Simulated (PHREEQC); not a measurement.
**Acid mine or pickling water**

A made-up water analysis in mmol/kgw, 20 °C, pH 2.37, pe 10.8: Na 31.8; K 3.72; Ca 4.7; Mg 10.2; Cl 4.58; S(6) 35.2; Br 0.0991; Li 0.14; Sr 0.458; Zn 0.0707.

Valence states are taken as typed.

All values are PHREEQC results (ion-association model, phreeqc.dat), not measurements.

Each row changes one thing in this solution. This is a speciation only: nothing precipitates in the calculation.

```csv
case,ionic strength (mol/kgw),SO4-2 (mol/kgw),Mg+2 (mol/kgw),MgSO4 (mol/kgw),HSO4- (mol/kgw),Ca+2 (mol/kgw),SI of Gypsum (CaSO4:2H2O),SI of Celestite (SrSO4)
as made,0.0888,0.0230,0.00579,0.00441,0.00423,0.00288,-0.40,+0.64
temperature from 20 to 70 °C at the same typed pH,0.0737,0.0157,0.00401,?,?,0.00294,-0.47,+0.73
S(6) from 35.2 to 106 mmol/kgw,0.203,0.0811,0.00391,?,0.0118,0.00204,?,+0.81
Br from 0.0991 to 0.297 mmol/kgw,0.0889,0.0230,0.00579,0.00441,0.00423,0.00288,-0.40,+0.64
```

Q: Complete the blanks.

A: 
- temperature from 20 to 70 °C at the same typed pH, MgSO4 (mol/kgw): 0.00619
- temperature from 20 to 70 °C at the same typed pH, HSO4- (mol/kgw): 0.00983
- S(6) from 35.2 to 106 mmol/kgw, MgSO4 (mol/kgw): 0.00629
- S(6) from 35.2 to 106 mmol/kgw, SI of Gypsum (CaSO4:2H2O): -0.23

Some of these states are supersaturated (in Celestite, for instance). Constants without temperature data keep their 25 °C values here.
